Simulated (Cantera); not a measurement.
Source: NASA polynomial tables (part measured, part estimated), evaluated in Cantera. Values are per mole of reaction as written; species without (g) are pure solids or liquids, kept so even where they would boil at 1 bar. TiO: taken at fixed stoichiometry.

2 TiO + 3 TiOCl2(g) ⇌ Ti3O5 + 2 TiCl3(g)

| T (K) | ΔH° (kJ) | ΔS° (J/K) | ΔG° (kJ) | log10 K | condensed phases |
|---|---|---|---|---|---|
| 1723 | -784.7 | -215.6 | -413.1 | 12.52 | TiO(s), Ti3O5(s) |
| 1798 | -782.8 | -214.6 | -397.0 | 11.53 | TiO(s), Ti3O5(s) |
| 1873 | -780.9 | -213.5 | -380.9 | 10.62 | TiO(s), Ti3O5(s) |
| 1948 | -778.9 | -212.5 | -365.0 | 9.79 | TiO(s), Ti3O5(s) |
| 2023 | ___ | ___ | ___ | ___ | TiO(s), Ti3O5(s) |
| 2098 | -684.9 | -167.1 | -334.2 | 8.32 | TiO(l), Ti3O5(l) |
| 2173 | -680.6 | -165.2 | -321.7 | 7.73 | TiO(l), Ti3O5(l) |
| 2248 | -676.4 | -163.2 | -309.4 | 7.19 | TiO(l), Ti3O5(l) |
| 2323 | -672.2 | -161.4 | -297.3 | 6.68 | TiO(l), Ti3O5(l) |
| 2398 | -667.9 | -159.6 | -285.2 | 6.21 | TiO(l), Ti3O5(l) |
| 2473 | ___ | ___ | ___ | ___ | TiO(l), Ti3O5(l) |

Q: Complete the blanks.

A: 
- 2023, ΔH° (kJ): -776.8
- 2023, ΔS° (J/K): -211.4
- 2023, ΔG° (kJ): -349.1
- 2023, log10 K: 9.01
- 2473, ΔH° (kJ): -663.7
- 2473, ΔS° (J/K): -157.9
- 2473, ΔG° (kJ): -273.3
- 2473, log10 K: 5.77
